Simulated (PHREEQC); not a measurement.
PHREEQC input (ion-association model, phreeqc.dat):

```
SOLUTION 1
  temp 25
  units mol/kgw
  pH 7 charge
  F 0.095
  N(-3) 0.029
  Si 0.00026
  S(6) 0.005
END
```

Output (species under 1e-12 mol/kgw left out):

```
Initial solution 1.

-----------------------------Solution composition------------------------------

	Elements           Molality       Moles

	F                 9.500e-02   9.500e-02
	N(-3)             2.900e-02   2.900e-02
	S(6)              5.000e-03   5.000e-03
	Si                2.600e-04   2.600e-04

----------------------------Description of solution----------------------------

                                       pH  =   2.526      Charge balance
                                       pe  =   4.000
    Specific Conductance (µS/cm,  25°C)  = 4295
                        Density (g/cm³)  =   0.99839
                               Volume (L)  =   1.00451
                        Activity of water  =   0.998
                 Ionic strength (mol/kgw)  =   3.571e-02
                       Mass of water (kg)  =   1.000e+00
                 Total alkalinity (eq/kg)  =  -7.600e-02
                       Temperature (°C)  =  25.00
                  Electrical balance (eq)  =  -5.199e-15
 Percent error, 100*(Cat-|An|)/(Cat+|An|)  =  -0.00
                               Iterations  =  17
                                  Total H  = 1.112034e+02
                                  Total O  = 5.552622e+01

----------------------------Distribution of species----------------------------

                                               Log       Log       Log    mole V
   Species          Molality    Activity  Molality  Activity     Gamma  cm³/mol

   H+              3.431e-03   2.975e-03    -2.465    -2.526    -0.062      0.00
   OH-             4.073e-12   3.394e-12   -11.390   -11.469    -0.079     -3.92
   H2O             5.551e+01   9.979e-01     1.744    -0.001     0.000     18.07
F             9.500e-02
   HF              6.631e-02   6.686e-02    -1.178    -1.175     0.004     12.50
   F-              1.798e-02   1.498e-02    -1.745    -1.824    -0.079     -1.17
   HF2-            4.574e-03   3.844e-03    -2.340    -2.415    -0.076     22.21
   SiF6-2          2.600e-04   1.321e-04    -3.585    -3.879    -0.294     43.17
N(-3)         2.900e-02
   NH4+            2.833e-02   2.338e-02    -1.548    -1.631    -0.083     18.09
   NH4SO4-         6.692e-04   5.623e-04    -3.174    -3.250    -0.076     37.85
   NH3             4.441e-09   4.478e-09    -8.353    -8.349     0.004     24.42
S(6)          5.000e-03
   SO4-2           3.688e-03   1.867e-03    -2.433    -2.729    -0.296     15.11
   NH4SO4-         6.692e-04   5.623e-04    -3.174    -3.250    -0.076     37.85
   HSO4-           6.428e-04   5.401e-04    -3.192    -3.268    -0.076     40.42
Si            2.600e-04
   SiF6-2          2.600e-04   1.321e-04    -3.585    -3.879    -0.294     43.17

------------------------------Saturation indices-------------------------------

  Phase               SI** log IAP   log K(298 K,   1 atm)

  Chalcedony       -9.46    -13.01   -3.55  SiO2
  H2(g)           -13.10    -16.20   -3.10  H2
  H2O(g)           -1.50     -0.00    1.50  H2O
  NH3(g)          -10.15     -8.35    1.80  NH3
  O2(g)           -57.08    -59.98   -2.89  O2
  Quartz           -9.03    -13.01   -3.98  SiO2
  SiO2(a)         -10.30    -13.01   -2.71  SiO2

**For a gas, SI = log10(fugacity). Fugacity = pressure * phi / 1 atm.
  For ideal gases, phi = 1.
```

No solid was allowed to form. SiF6-2 is the database's only silicon fluoride. Rows of some solids may be left out of the saturation table. The pe isn't typed and stays at its default of 4, so the indices of metals, sulfur and redox gases mean little. The printed conductance leaves out ions that have no diffusion coefficient in the database.
